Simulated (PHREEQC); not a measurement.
Metal-bearing waste water (model solution)

A solution holds 0.00034 mol/kgw Pb(NO3)2, 0.00073 mol/kgw ZnCl2, 0.0041 mol/kgw NaH2PO4 and 0.00021 mol/kgw Na2SO4, at 25 °C. Closed to the air; pH follows from the charge balance.

Equilibrium calculation in PHREEQC: ion-association model, wateq4f.dat.

Precipitation was switched off in this run.

**Question.** Estimate the pH, ionic strength.

**Answer.** pH 4.84; ionic strength 0.00782 mol/kgw.

**Question.** In which forms is S present?

**Answer.** SO4-2 85 %, PbSO4 7.1 %, ZnSO4 6.9 %, NaSO4- 1.3 % of the S.

Examples of supersaturated solids here: Clpyromorphite, Hxypyromorphite. Others may be too. Species that the database lacks are ignored. H3PO4, which wateq4f.dat lacks, is added to it with the constant of phreeqc.dat. The database has no phosphate complexes of Pb, Zn.
